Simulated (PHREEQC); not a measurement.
Part of a PHREEQC output (ion-association model, phreeqc.dat) (species under 1e-09 mol/kgw left out):

```
Initial solution 1.

-----------------------------Solution composition------------------------------

	Elements           Molality       Moles

	C(4)              1.100e-01   1.100e-01
	Cl                7.100e-02   7.100e-02
	K                 1.810e-01   1.810e-01
	Na                2.600e-01   2.600e-01
	P                 1.300e-01   1.300e-01

----------------------------Description of solution----------------------------

                                       pH  =   8.184      Charge balance
                                       pe  =   4.000
    Specific Conductance (µS/cm,  25°C)  = 30284
                        Density (g/cm³)  =   1.02381
                               Volume (L)  =   1.01068
                        Activity of water  =   0.988
                 Ionic strength (mol/kgw)  =   5.251e-01
                       Mass of water (kg)  =   1.000e+00
                 Total alkalinity (eq/kg)  =   2.400e-01
                       Total CO2 (mol/kg)  =   1.100e-01
                       Temperature (°C)  =  25.00
                  Electrical balance (eq)  =  -3.262e-10
 Percent error, 100*(Cat-|An|)/(Cat+|An|)  =  -0.00
                               Iterations  =   7
                                  Total H  = 1.112506e+02
                                  Total O  = 5.635532e+01

----------------------------Distribution of species----------------------------

                                               Log       Log       Log    mole V
   Species          Molality    Activity  Molality  Activity     Gamma  cm³/mol

   OH-             2.432e-06   1.529e-06    -5.614    -5.816    -0.202     -2.88
   H+              8.573e-09   6.539e-09    -8.067    -8.184    -0.118      0.00
   H2O             5.551e+01   9.877e-01     1.744    -0.005     0.000     18.07
C(4)          1.100e-01
   HCO3-           9.893e-02   6.817e-02    -1.005    -1.166    -0.162     26.54
   NaHCO3          5.866e-03   6.620e-03    -2.232    -2.179     0.053      1.80
   CO3-2           2.168e-03   4.889e-04    -2.664    -3.311    -0.647     -2.41
   NaCO3-          2.140e-03   1.572e-03    -2.670    -2.803    -0.134      2.09
   CO2             8.992e-04   1.015e-03    -3.046    -2.994     0.053     34.43
   (CO2)2          1.675e-08   1.890e-08    -7.776    -7.724     0.053     68.87
Cl            7.100e-02
   Cl-             7.100e-02   4.591e-02    -1.149    -1.338    -0.189     18.71
K             1.810e-01
   K+              1.738e-01   1.113e-01    -0.760    -0.954    -0.194      9.57
   KHPO4-          7.191e-03   4.955e-03    -2.143    -2.305    -0.162     39.36
Na            2.600e-01
   Na+             2.408e-01   1.727e-01    -0.618    -0.763    -0.144     -0.61
   NaHPO4-         1.116e-02   7.692e-03    -1.952    -2.114    -0.162     70.92
   NaHCO3          5.866e-03   6.620e-03    -2.232    -2.179     0.053      1.80
   NaCO3-          2.140e-03   1.572e-03    -2.670    -2.803    -0.134      2.09
P             1.300e-01
   HPO4-2          1.081e-01   2.284e-02    -0.966    -1.641    -0.675      9.33
   NaHPO4-         1.116e-02   7.692e-03    -1.952    -2.114    -0.162     70.92
   KHPO4-          7.191e-03   4.955e-03    -2.143    -2.305    -0.162     39.36
   H2PO4-          3.491e-03   2.406e-03    -2.457    -2.619    -0.162     34.46
   PO4-3           7.964e-05   1.575e-06    -4.099    -5.803    -1.704    -17.87
   H3PO4           2.052e-09   2.316e-09    -8.688    -8.635     0.053     47.41

------------------------------Saturation indices-------------------------------

  Phase               SI** log IAP   log K(298 K,   1 atm)

  CO2(g)           -1.53     -2.99   -1.47  CO2
  H2(g)           -24.42    -27.52   -3.10  H2
  H2O(g)           -1.51     -0.01    1.50  H2O
  Halite           -3.67     -2.10    1.57  NaCl
  O2(g)           -34.46    -37.35   -2.89  O2
  Sylvite          -3.19     -2.29    0.90  KCl

**For a gas, SI = log10(fugacity). Fugacity = pressure * phi / 1 atm.
  For ideal gases, phi = 1.
```

Problem. What share of the C does its main species hold, and what mean charge does dissolved C carry?

Solution. HCO3- holds 90 % of the C; over all its species the charge per C is -0.96.

No solid was allowed to form. Complexes and solids missing from the database can't appear. Rows of some solids may be left out of the saturation table. The pe isn't typed and stays at its default of 4, so the indices of metals, sulfur and redox gases mean little. The printed conductance leaves out ions that have no diffusion coefficient in the database.
